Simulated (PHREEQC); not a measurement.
Consider water at 25 °C with 6.1 mmol/kgw HCl, 2.7 mmol/kgw FeSO4 and 19 mmol/kgw Fe2(SO4)3. It is in equilibrium with CO2 at log p = -1 (atm). Otherwise closed; pH follows from the charge balance.

Model: ion-association model, phreeqc.dat, run in PHREEQC.

Task: Give the saturation index SI = log(IAP/K) of Fe(OH)3(a) (Fe(OH)3), Goethite (FeOOH), Hematite (Fe2O3), Melanterite (FeSO4:7H2O), before anything precipitates. Which could form?

Result: Fe(OH)3(a) -1.11; Goethite +4.78; Hematite +11.56; Melanterite -3.07. Supersaturated: Goethite, Hematite. (pH 2.43.)

A positive SI says that a solid can form, not how fast.
